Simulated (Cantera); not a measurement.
A perfectly stirred reactor is fed with 0.269 % C₂H₄, 0.229 % O₂, 99.5 % N₂, at 17.0 bar; it is held at 973 K, and followed from long to short residence time.

Cantera simulation using GRI-Mech 3.0 (53 species, 325 reactions); the numbers are that mechanism's predictions, not measurements. GRI-Mech 3.0 was tuned for natural gas; its chemistry of ethylene as a main component is partial and can be far from experiment. The pressure lies above the range GRI-Mech 3.0 was tuned for (to about 10 atm).

### Question
Predict: x(C₂H₄) at τ = 4.20 s; x(O₂) at τ = 4.20 s; x(H₂) at τ = 4.20 s; x(CH₃) at τ = 4.20 s; x(C₂H₄) at τ = 68.0 ms; x(O₂) at τ = 68.0 ms; x(H₂) at τ = 68.0 ms; x(CH₃) at τ = 68.0 ms.

### Answer
```
Quantity                  Result
----------------------  --------
x(C₂H₄) at τ = 4.20 s    0.00108
x(O₂) at τ = 4.20 s      4.80e-5
x(H₂) at τ = 4.20 s     0.000725
x(CH₃) at τ = 4.20 s     9.83e-8
x(C₂H₄) at τ = 68.0 ms   0.00147
x(O₂) at τ = 68.0 ms    0.000386
x(H₂) at τ = 68.0 ms    0.000399
x(CH₃) at τ = 68.0 ms    4.05e-7
```
